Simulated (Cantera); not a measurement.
A Cantera script and what it prints.

```python
import numpy as np
import cantera as ct

gas_names = """
    O3
""".split()
cond_names = """
    HgO(s) Hg(cr) Hg(L)
""".split()


# ... load() reads the species with a 1 bar reference pressure and builds the phases ...
species = {s.name: s for s in load("nasa_gas.yaml", gas_names) + load("nasa_condensed.yaml", cond_names)}
# Each term lists the table entries of one substance; the one whose range holds T is used.
reactions = {
    '3 HgO = O3(g) + 3 Hg':
        [(-3, ['HgO(s)']), (1, ['O3']), (3, ['Hg(cr)', 'Hg(L)'])],
}


def pick(names, T):
    return next(species[n] for n in names if species[n].thermo.min_temp <= T <= species[n].thermo.max_temp)


results = []
for label, terms in reactions.items():
    print(label)
    print("     T/K   dH/kJ  dS/(J/K)   dG/kJ   log10 K")
    for T in [300, 350, 400, 450, 500, 550, 600]:
        used = [(nu, pick(names, T)) for nu, names in terms]
        dH = sum(nu * s.thermo.h(T) for nu, s in used) / 1e6
        dS = sum(nu * s.thermo.s(T) for nu, s in used) / 1e3
        dG = dH - T * dS / 1e3
        logK = -dG * 1e6 / (ct.gas_constant * T * np.log(10))
        results.append((label, T, dH, dS, dG, logK, [s.name for _, s in used]))
        print(f"{T:8g} {dH:8.1f} {dS:8.1f} {dG:8.1f} {logK:8.2f}")
```

Result:

```
3 HgO = O3(g) + 3 Hg
     T/K   dH/kJ  dS/(J/K)   dG/kJ   log10 K
     300    414.1    256.2    337.3   -58.72
     350    413.5    254.4    324.5   -48.43
     400    412.7    252.2    311.9   -40.72
     450    411.7    249.7    299.3   -34.74
     500    410.5    247.2    286.9   -29.97
     550    409.1    244.6    274.6   -26.08
     600    407.6    242.0    262.4   -22.85
```

Standard-state values (1 bar) from the NASA 1993 polynomials, evaluated with Cantera. Condensed species are held in their standard states even where they would react or evaporate.
